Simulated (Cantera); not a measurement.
What does this Cantera script print?

```python
import numpy as np
import cantera as ct

gas_names = [...]  # 123 gases of nasa_gas.yaml made of C, H, O, Si
cond_names = """
    C(gr) C6H6(L) C7H8(L) C8H18(L),n-octa H2O(s) H2O(L) Si(cr) Si(L) SiC(b) SiO2(Lqz) SiO2(hqz) SiO2(L)
""".split()


# ... load() reads the species with a 1 bar reference pressure and builds the phases ...
atoms = {
    'SiC': {'Si': 1, 'C': 1},
    'O2': {'O': 2},
    'H2': {'H': 2},
}
top_T = {'C(gr)': 4500, 'SiC(b)': 3050}  # K; cautious upper limits of use, not melting points


# ... equilibrate(T, P, feed) seeds the gas with the atoms and calls Mixture.equilibrate('TP', solver="vcs", rtol=1e-11, max_steps=5000) ...
results = []
P = 47  # Pa
for T in [1173, 1223, 1273, 1323, 1373, 1423, 1473, 1523, 1573, 1623, 1673, 1723, 1773]:
    for m in [0.01, 0.02, 0.038, 0.074, 0.14, 0.28, 0.55, 1.1]:
        feed = {'SiC': 1, 'O2': m, 'H2': 25}  # mol
        mix = equilibrate(T, P, feed)
        results.append((T, P, feed, dict(zip(mix.species_names, mix.species_moles))))

for T, P, feed, n in results:
    print(f"{T:7g} {feed['O2']:10.4g}  " + (" + ".join(c for c in cond_names if n.get(c, 0) > 1e-12) or "gas only"))
```

Output:

```
   1173       0.01  SiC(b) + SiO2(hqz)
   1173       0.02  SiC(b) + SiO2(hqz)
   1173      0.038  SiC(b) + SiO2(hqz)
   1173      0.074  SiC(b) + SiO2(hqz)
   1173       0.14  SiC(b) + SiO2(hqz)
   1173       0.28  SiC(b) + SiO2(hqz)
   1173       0.55  SiC(b) + SiO2(hqz)
   1173        1.1  SiC(b) + SiO2(hqz)
   1223       0.01  SiC(b)
   1223       0.02  SiC(b) + SiO2(hqz)
   1223      0.038  SiC(b) + SiO2(hqz)
   1223      0.074  SiC(b) + SiO2(hqz)
   1223       0.14  SiC(b) + SiO2(hqz)
   1223       0.28  SiC(b) + SiO2(hqz)
   1223       0.55  SiC(b) + SiO2(hqz)
   1223        1.1  SiC(b) + SiO2(hqz)
   1273       0.01  SiC(b)
   1273       0.02  SiC(b)
   1273      0.038  SiC(b)
   1273      0.074  SiC(b) + SiO2(hqz)
   1273       0.14  SiC(b) + SiO2(hqz)
   1273       0.28  SiC(b) + SiO2(hqz)
   1273       0.55  SiC(b) + SiO2(hqz)
   1273        1.1  SiC(b) + SiO2(hqz)
   1323       0.01  SiC(b)
   1323       0.02  SiC(b)
   1323      0.038  SiC(b)
   1323      0.074  SiC(b)
   1323       0.14  SiC(b)
   1323       0.28  SiC(b) + SiO2(hqz)
   1323       0.55  SiC(b) + SiO2(hqz)
   1323        1.1  SiC(b) + SiO2(hqz)
   1373       0.01  SiC(b)
   1373       0.02  SiC(b)
   1373      0.038  SiC(b)
   1373      0.074  SiC(b)
   1373       0.14  SiC(b)
   1373       0.28  SiC(b)
   1373       0.55  SiC(b)
   1373        1.1  SiC(b) + SiO2(hqz)
   1423       0.01  SiC(b)
   1423       0.02  SiC(b)
   1423      0.038  SiC(b)
   1423      0.074  SiC(b)
   1423       0.14  SiC(b)
   1423       0.28  SiC(b)
   1423       0.55  SiC(b)
   1423        1.1  SiO2(hqz)
   1473       0.01  SiC(b)
   1473       0.02  SiC(b)
   1473      0.038  SiC(b)
   1473      0.074  SiC(b)
   1473       0.14  SiC(b)
   1473       0.28  SiC(b)
   1473       0.55  SiC(b)
   1473        1.1  SiO2(hqz)
   1523       0.01  SiC(b)
   1523       0.02  SiC(b)
   1523      0.038  SiC(b)
   1523      0.074  SiC(b)
   1523       0.14  SiC(b)
   1523       0.28  SiC(b)
   1523       0.55  SiC(b)
   1523        1.1  SiO2(hqz)
   1573       0.01  SiC(b)
   1573       0.02  SiC(b)
   1573      0.038  SiC(b)
   1573      0.074  SiC(b)
   1573       0.14  SiC(b)
   1573       0.28  SiC(b)
   1573       0.55  SiC(b)
   1573        1.1  SiO2(hqz)
   1623       0.01  SiC(b)
   1623       0.02  SiC(b)
   1623      0.038  SiC(b)
   1623      0.074  SiC(b)
   1623       0.14  SiC(b)
   1623       0.28  SiC(b)
   1623       0.55  SiC(b)
   1623        1.1  SiO2(hqz)
   1673       0.01  SiC(b)
   1673       0.02  SiC(b)
   1673      0.038  SiC(b)
   1673      0.074  SiC(b)
   1673       0.14  SiC(b)
   1673       0.28  SiC(b)
   1673       0.55  SiC(b)
   1673        1.1  gas only
   1723       0.01  SiC(b)
   1723       0.02  SiC(b)
   1723      0.038  SiC(b)
   1723      0.074  SiC(b)
   1723       0.14  SiC(b)
   1723       0.28  SiC(b)
   1723       0.55  SiC(b)
   1723        1.1  gas only
   1773       0.01  SiC(b)
   1773       0.02  SiC(b)
   1773      0.038  SiC(b)
   1773      0.074  SiC(b)
   1773       0.14  SiC(b)
   1773       0.28  SiC(b)
   1773       0.55  SiC(b)
   1773        1.1  gas only
```

These are equilibrium values from Cantera (NASA tables, ideal gas, pure condensed phases), not measurements of a reactor. Mutual solubility and eutectic melting of coexisting phases are not modelled. The tables hold silica as quartz up to 1696 K and as liquid above; real silica turns to tridymite and cristobalite and melts near 1996 K.
